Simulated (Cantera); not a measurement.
What does this Cantera script print?

```python
import numpy as np
import cantera as ct

gas = ct.Solution("gri30.yaml")
gas.TPX = 1275, 160000, {'C2H6': 0.023, 'O2': 0.029, 'N2': 1}
reactor = ct.IdealGasConstPressureReactor(gas, energy="off", clone=False)
net = ct.ReactorNet([reactor])
net.rtol, net.atol = 1e-08, 1e-18
show = ['C2H6', 'O2', 'HO2', 'CH2O', 'O']
times = np.geomspace(0.0001, 10, 15)

steps = ct.SolutionArray(gas, extra=["t"])
rows = []
print(f"{'t/s':>10s}{'T/K':>9s}{'P/Pa':>11s}" + "".join(f"{s:>11s}" for s in show))
for t in times:
    while net.time < t:
        t_next = net.step()
        steps.append(gas.state, t=t_next)
    rows.append([np.interp(t, steps.t, y) for y in (steps.T, steps.P, *steps(*show).X.T)])
    print(f"{t:10.3e}{rows[-1][0]:9.1f}{rows[-1][1]:11.4g}" + "".join(f"{x:11.3e}" for x in rows[-1][2:]))
rate = np.gradient(steps.T, steps.t)
print("integrator steps:", len(steps.t))
if steps.T.max() > steps.T[0] + 200:
    print(f"time of steepest temperature rise: {steps.t[rate.argmax()]:.4e} s")
gas.TPX = 1275, 160000, {'C2H6': 0.023, 'O2': 0.029, 'N2': 1}
gas.equilibrate("TP")
print(f"equilibrium (TP): T = {gas.T:.1f} K  " + "  ".join(f"{s} {gas[s].X[0]:.3e}" for s in show))
```

It prints:

```
       t/s      T/K       P/Pa       C2H6         O2        HO2       CH2O          O
 1.000e-04   1275.0    1.6e+05  2.178e-02  2.754e-02  1.273e-05  4.227e-06  3.010e-08
 2.276e-04   1275.0    1.6e+05  2.127e-02  2.740e-02  5.999e-05  4.600e-05  9.582e-08
 5.179e-04   1275.0    1.6e+05  1.786e-02  2.640e-02  1.036e-04  3.442e-04  4.091e-07
 1.179e-03   1275.0    1.6e+05  4.680e-03  1.813e-02  7.351e-05  9.573e-04  1.904e-06
 2.683e-03   1275.0    1.6e+05  4.022e-04  5.583e-03  8.351e-06  1.795e-04  6.591e-07
 6.105e-03   1275.0    1.6e+05  1.644e-04  2.256e-03  1.628e-06  4.967e-05  1.299e-07
 1.389e-02   1275.0    1.6e+05  7.768e-05  1.041e-03  4.425e-07  1.777e-05  2.768e-08
 3.162e-02   1275.0    1.6e+05  3.768e-05  5.058e-04  1.335e-07  7.005e-06  6.207e-09
 7.197e-02   1275.0    1.6e+05  1.857e-05  2.461e-04  3.977e-08  2.854e-06  1.432e-09
 1.638e-01   1275.0    1.6e+05  9.247e-06  1.146e-04  1.098e-08  1.158e-06  3.280e-10
 3.728e-01   1275.0    1.6e+05  4.683e-06  4.841e-05  2.725e-09  4.489e-07  7.175e-11
 8.483e-01   1275.0    1.6e+05  2.554e-06  1.685e-05  5.900e-10  1.516e-07  1.429e-11
 1.931e+00   1275.0    1.6e+05  1.712e-06  3.713e-06  9.563e-11  3.597e-08  2.205e-12
 4.394e+00   1275.0    1.6e+05  1.515e-06  2.326e-07  5.479e-12  6.119e-09  1.248e-13
 1.000e+01   1275.0    1.6e+05  1.532e-06  5.250e-10  1.256e-14  4.084e-09  1.501e-15
integrator steps: 2021
equilibrium (TP): T = 1275.0 K  C2H6 1.035e-15  O2 3.752e-17  HO2 1.406e-20  CH2O 1.566e-09  O 5.443e-16
```

Model: GRI-Mech 3.0 (53 species, 325 reactions), integrated in Cantera. The temperature is held fixed by assumption; the heat of reaction is taken as removed at once.
